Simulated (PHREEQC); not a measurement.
Buffer (model solution)

Consider water at 25 °C with 0.11 mol/kgw KHCO3, 0.13 mol/kgw Na2HPO4 and 0.071 mol/kgw KCl. Closed to the air; pH follows from the charge balance.

Computed with PHREEQC (ion-association model, phreeqc.dat).

```json
{
  "pH": "8.18",
  "ionic_strength": "0.525 mol/kgw",
  "activity_of_water": "0.988",
  "density": "1.024 g/cm³",
  "total_alkalinity": "240 meq/kg"
}
```

```
species  molality  activity   log γ
-------  --------  --------  ------
Na+         0.241     0.173  -0.144
K+          0.174     0.111  -0.194
HPO4-2      0.108    0.0228  -0.675
HCO3-      0.0989    0.0682  -0.162
Cl-        0.0710    0.0459  -0.189
NaHPO4-    0.0112   0.00769  -0.162
KHPO4-    0.00719   0.00496  -0.162
NaHCO3    0.00587   0.00662   0.053
H2PO4-    0.00349   0.00241  -0.162
CO3-2     0.00217  0.000489  -0.647
NaCO3-    0.00214   0.00157  -0.134
CO2      0.000899   0.00102   0.053
PO4-3     7.96e-5   1.57e-6  -1.704
OH-       2.43e-6   1.53e-6  -0.202
```

No solid was allowed to form.
